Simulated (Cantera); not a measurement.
An isothermal, constant-pressure homogeneous reactor starts with CH4 : CO2 : H2 : N2 = 1 : 0.38 : 0.17 : 0.0074 (molar parts), at 1373 K and 750 Torr.

Cantera simulation using GRI-Mech 3.0 (53 species, 325 reactions); the numbers are that mechanism's predictions, not measurements. GRI-Mech 3.0 stops at C3 and has no aromatics, soot or wall deposition, so with more carbon than oxygen in the feed, carbon stays in small species such as C2H2 where larger ones or solid carbon would form.

One state of this run: x CH4 = 0.553; x CO2 = 0.217; x H2 = 0.166; x O2 = <1e-12; x O = <1e-12; x C2H = 5.78e-11. x: mole fraction; the columns are a selection and need not sum to one.

Question: Which value of t (s) does it belong to?
A) 0.000188
B) 10.0
C) 0.0711
D) 1.38

Answer: D, 1.38
